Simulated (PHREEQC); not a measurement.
Part of a PHREEQC output (Pitzer model, pitzer.dat) (species under 1e-09 mol/kgw left out):

```
Initial solution 1.

-----------------------------Solution composition------------------------------

	Elements           Molality       Moles

	C(4)              1.134e-05   1.134e-05  Equilibrium with CO2(g)
	Mg                2.100e+00   2.100e+00
	S(6)              2.100e+00   2.100e+00

----------------------------Description of solution----------------------------

                                       pH  =   5.546      Charge balance
                                       pe  =   4.000
    Specific Conductance (µS/cm,  25°C)  = 38038
                        Density (g/cm³)  =   1.21904
                               Volume (L)  =   1.02767
                        Activity of water  =   0.950
                 Ionic strength (mol/kgw)  =   8.400e+00
                       Mass of water (kg)  =   1.000e+00
                 Total alkalinity (eq/kg)  =   1.852e-14
                       Total CO2 (mol/kg)  =   1.134e-05
                       Temperature (°C)  =  25.00
                  Electrical balance (eq)  =  -1.556e-08
 Percent error, 100*(Cat-|An|)/(Cat+|An|)  =  -0.00
                               Iterations  =  30
                         Gamma iterations  =   6
                      Osmotic coefficient  =   0.68393
                         Density of water  =   0.99704
                                  Total H  = 1.110125e+02
                                  Total O  = 6.390625e+01

----------------------------Distribution of species----------------------------

                                                    MacInnes  MacInnes
                                MacInnes       Log       Log       Log    mole V
   Species          Molality    Activity  Molality  Activity     Gamma  cm³/mol

   H+              2.514e-06   2.844e-06    -5.600    -5.546     0.054      0.00
   OH-             3.954e-08   3.379e-09    -7.403    -8.471    -1.068      7.75
   H2O             5.551e+01   9.496e-01     1.744    -0.022     0.000     18.07
C(4)          1.134e-05
   HCO3-           7.653e-06   1.637e-06    -5.116    -5.786    -0.670     41.34
   CO2             3.641e-06   1.076e-05    -5.439    -4.968     0.471     34.43
   CO3-2           2.999e-08   2.635e-11    -7.523   -10.579    -3.056     11.80
   MgCO3           1.233e-08   1.233e-08    -7.909    -7.909     0.000    -17.09
Mg            2.100e+00
   Mg+2            2.100e+00   5.522e-01     0.322    -0.258    -0.580    -16.74
   MgOH+           5.736e-07   2.862e-07    -6.241    -6.543    -0.302     (0)
   MgCO3           1.233e-08   1.233e-08    -7.909    -7.909     0.000    -17.09
S(6)          2.100e+00
   SO4-2           2.100e+00   1.807e-02     0.322    -1.743    -2.065     28.50
   HSO4-           5.837e-06   4.896e-06    -5.234    -5.310    -0.076     42.26

------------------------------Saturation indices-------------------------------

  Phase               SI** log IAP   log K(298 K,   1 atm)

  Brucite          -6.32    -17.20  -10.88  Mg(OH)2
  CO2(g)           -3.50     -4.97   -1.47  CO2	 Pressure   0.0 atm, phi 1.000
  Epsomite         -0.31     -2.16   -1.85  MgSO4:7H2O
  H2O(g)           -1.53     -0.02    1.50  H2O
  Hexahydrite      -0.57     -2.14   -1.57  MgSO4:6H2O
  Kieserite        -1.76     -2.02   -0.27  MgSO4:H2O
  Leonhardite      -1.20     -2.09   -0.89  MgSO4:4H2O
  Magnesite        -3.00    -10.84   -7.83  MgCO3
  Pentahydrite     -0.83     -2.11   -1.28  MgSO4:5H2O

**For a gas, SI = log10(fugacity). Fugacity = pressure * phi / 1 atm.
  For ideal gases, phi = 1.
```

What share of the C does its main species hold, and what mean charge does dissolved C carry?

HCO3- holds 68 % of the C; over all its species the charge per C is -0.68.

This is a speciation only: nothing precipitates in the calculation. In brines, pH and single-ion activities rest on the MacInnes convention. Rows of some solids may be left out of the saturation table. The pe isn't typed and stays at its default of 4, so the indices of metals, sulfur and redox gases mean little.
